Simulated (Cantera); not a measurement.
What does this Cantera script print?

```python
import numpy as np
import cantera as ct

gas_names = [...]  # 87 gases of nasa_gas.yaml made of C, H, Si
cond_names = """
    C(gr) C6H6(L) C7H8(L) C8H18(L),n-octa Si(cr) Si(L) SiC(b)
""".split()


# ... load() reads the species with a 1 bar reference pressure and builds the phases ...
atoms = {
    'SiC': {'Si': 1, 'C': 1},
    'Si': {'Si': 1},
    'H2': {'H': 2},
}
top_T = {'C(gr)': 4500, 'SiC(b)': 3050}  # K; cautious upper limits of use, not melting points


# ... equilibrate(T, P, feed) seeds the gas with the atoms and calls Mixture.equilibrate('TP', solver="gibbs", rtol=1e-10, max_steps=50000) ...
results = []
P = 4200  # Pa
for T in [2475, 2525, 2575, 2625, 2675, 2725, 2775, 2825, 2875, 2925]:
    for m in [0.0063, 0.0091, 0.013, 0.019, 0.028, 0.04, 0.058, 0.084, 0.12, 0.18, 0.26, 0.37]:
        feed = {'SiC': 1, 'Si': m, 'H2': 3.9}  # mol
        mix = equilibrate(T, P, feed)
        results.append((T, P, feed, dict(zip(mix.species_names, mix.species_moles))))

for T, P, feed, n in results:
    print(f"{T:7g} {feed['Si']:10.4g}  " + (" + ".join(c for c in cond_names if n.get(c, 0) > 1e-12) or "gas only"))
```

Result:

```
   2475     0.0063  C(gr) + SiC(b)
   2475     0.0091  C(gr) + SiC(b)
   2475      0.013  C(gr) + SiC(b)
   2475      0.019  SiC(b)
   2475      0.028  SiC(b)
   2475       0.04  SiC(b)
   2475      0.058  SiC(b)
   2475      0.084  SiC(b)
   2475       0.12  SiC(b)
   2475       0.18  SiC(b)
   2475       0.26  SiC(b)
   2475       0.37  SiC(b)
   2525     0.0063  C(gr) + SiC(b)
   2525     0.0091  C(gr) + SiC(b)
   2525      0.013  C(gr) + SiC(b)
   2525      0.019  C(gr) + SiC(b)
   2525      0.028  C(gr) + SiC(b)
   2525       0.04  C(gr) + SiC(b)
   2525      0.058  SiC(b)
   2525      0.084  SiC(b)
   2525       0.12  SiC(b)
   2525       0.18  SiC(b)
   2525       0.26  SiC(b)
   2525       0.37  SiC(b)
   2575     0.0063  C(gr) + SiC(b)
   2575     0.0091  C(gr) + SiC(b)
   2575      0.013  C(gr) + SiC(b)
   2575      0.019  C(gr) + SiC(b)
   2575      0.028  C(gr) + SiC(b)
   2575       0.04  C(gr) + SiC(b)
   2575      0.058  C(gr) + SiC(b)
   2575      0.084  C(gr) + SiC(b)
   2575       0.12  C(gr) + SiC(b)
   2575       0.18  SiC(b)
   2575       0.26  SiC(b)
   2575       0.37  SiC(b)
   2625     0.0063  C(gr) + SiC(b)
   2625     0.0091  C(gr) + SiC(b)
   2625      0.013  C(gr) + SiC(b)
   2625      0.019  C(gr) + SiC(b)
   2625      0.028  C(gr) + SiC(b)
   2625       0.04  C(gr) + SiC(b)
   2625      0.058  C(gr) + SiC(b)
   2625      0.084  C(gr) + SiC(b)
   2625       0.12  C(gr) + SiC(b)
   2625       0.18  C(gr) + SiC(b)
   2625       0.26  C(gr) + SiC(b)
   2625       0.37  SiC(b)
   2675     0.0063  C(gr)
   2675     0.0091  C(gr)
   2675      0.013  C(gr)
   2675      0.019  C(gr)
   2675      0.028  C(gr)
   2675       0.04  C(gr)
   2675      0.058  C(gr)
   2675      0.084  C(gr)
   2675       0.12  C(gr)
   2675       0.18  C(gr)
   2675       0.26  C(gr)
   2675       0.37  C(gr)
   2725     0.0063  C(gr)
   2725     0.0091  C(gr)
   2725      0.013  C(gr)
   2725      0.019  C(gr)
   2725      0.028  C(gr)
   2725       0.04  C(gr)
   2725      0.058  C(gr)
   2725      0.084  C(gr)
   2725       0.12  C(gr)
   2725       0.18  C(gr)
   2725       0.26  C(gr)
   2725       0.37  C(gr)
   2775     0.0063  C(gr)
   2775     0.0091  C(gr)
   2775      0.013  C(gr)
   2775      0.019  C(gr)
   2775      0.028  C(gr)
   2775       0.04  C(gr)
   2775      0.058  C(gr)
   2775      0.084  C(gr)
   2775       0.12  C(gr)
   2775       0.18  C(gr)
   2775       0.26  gas only
   2775       0.37  gas only
   2825     0.0063  C(gr)
   2825     0.0091  C(gr)
   2825      0.013  C(gr)
   2825      0.019  C(gr)
   2825      0.028  C(gr)
   2825       0.04  C(gr)
   2825      0.058  gas only
   2825      0.084  gas only
   2825       0.12  gas only
   2825       0.18  gas only
   2825       0.26  gas only
   2825       0.37  gas only
   2875     0.0063  gas only
   2875     0.0091  gas only
   2875      0.013  gas only
   2875      0.019  gas only
   2875      0.028  gas only
   2875       0.04  gas only
   2875      0.058  gas only
   2875      0.084  gas only
   2875       0.12  gas only
   2875       0.18  gas only
   2875       0.26  gas only
   2875       0.37  gas only
   2925     0.0063  gas only
   2925     0.0091  gas only
   2925      0.013  gas only
   2925      0.019  gas only
   2925      0.028  gas only
   2925       0.04  gas only
   2925      0.058  gas only
   2925      0.084  gas only
   2925       0.12  gas only
   2925       0.18  gas only
   2925       0.26  gas only
   2925       0.37  gas only
```

Cantera equilibrium calculation (NASA polynomials, part measured and part estimated; ideal gas, pure solids and liquids).
